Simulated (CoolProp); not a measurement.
The fluid at 293.15 K and 0.0383 MPa is throttled through a valve to 0.0209 MPa with no heat exchange. The same conditions are run with several fluids, on thermodynamics alone (safety and materials aside).

Model: reference Helmholtz-energy equation of state of each fluid (diethyl ether: Thol 2014; cis-2-butene: Lemmon 2005; R236EA: Rui 2013; R404A: Lemmon 2003; R507A: Lemmon 2003), in CoolProp. Blends and air are pseudo-pure fits.

```tsv
fluid	temperature change (K)	final density (kg/m³)
diethyl ether	___	0.644
cis-2-butene	___	___
R236EA	-0.4	1.32
R404A	-0.3	0.841
R507A	-0.3	___
```

Q: Complete the blanks.

A: 
- diethyl ether, temperature change (K): -0.8
- cis-2-butene, temperature change (K): -0.6
- cis-2-butene, final density (kg/m³): 0.485
- R507A, final density (kg/m³): 0.852
